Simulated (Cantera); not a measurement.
Thermodynamics of titanium nitride, carbide and oxide coatings, feed TiCl4 + NH3 + N2

A closed system holds: 1 mol TiCl4, a varied amount of NH3, 9 mol N2, equilibrated at 1248 K and 1.33 mbar.

Method: chemical equilibrium by Gibbs-energy minimisation in Cantera with the NASA 1993 tables (ideal gas, pure condensed phases). Candidate condensed phases: NH4Cl, Ti, TiCl2, TiCl3, TiCl4, TiN; 17 gas species. TiN: taken at fixed stoichiometry. The numbers say what is thermodynamically allowed, not how fast it happens.

| n(NH3) (mol) | log p N2 | log p H2 | log p HCl | log p TiCl4 | log p TiCl3 | n TiN(s) |
|---|---|---|---|---|---|---|
| 0.97 | -3.00 | -4.50 | -3.60 | -4.58 | -4.60 | 0.524 |
| 1.3 | -3.02 | -4.27 | -3.54 | -4.78 | -4.76 | 0.667 |
| 1.7 | -3.04 | -4.06 | -3.50 | -5.05 | -4.95 | 0.791 |
| 2.2 | -3.06 | -3.87 | -3.49 | -5.37 | -5.19 | 0.881 |
| 2.9 | -3.09 | -3.70 | -3.51 | -5.77 | -5.49 | 0.939 |
| 3.9 | -3.12 | -3.55 | -3.55 | -6.21 | -5.81 | 0.971 |
| 5.1 | -3.15 | -3.44 | -3.59 | -6.61 | -6.11 | 0.984 |
| 6.7 | -3.18 | -3.35 | -3.65 | -7.01 | -6.41 | 0.991 |
| 8.8 | -3.21 | -3.27 | -3.72 | -7.42 | -6.71 | 0.995 |
| 12 | -3.25 | -3.21 | -3.81 | -7.88 | -7.05 | 0.997 |
| 15 | -3.28 | -3.17 | -3.88 | -8.22 | -7.30 | 0.998 |
| 20 | -3.31 | -3.13 | -3.98 | -8.67 | -7.63 | 0.999 |
log p: log10 of the partial pressure in bar; n: condensed amount in mol.

From 0.97 mol NH3 to 20 mol NH3 the condensed part is TiN(s). The main Ti-bearing gas is TiCl4 at 0.97 mol NH3 and TiCl3 at 20 mol NH3. The share of Ti in condensed phases is highest at 20 mol NH3 (99.9 %) and lowest at 0.97 mol NH3 (52.4 %).
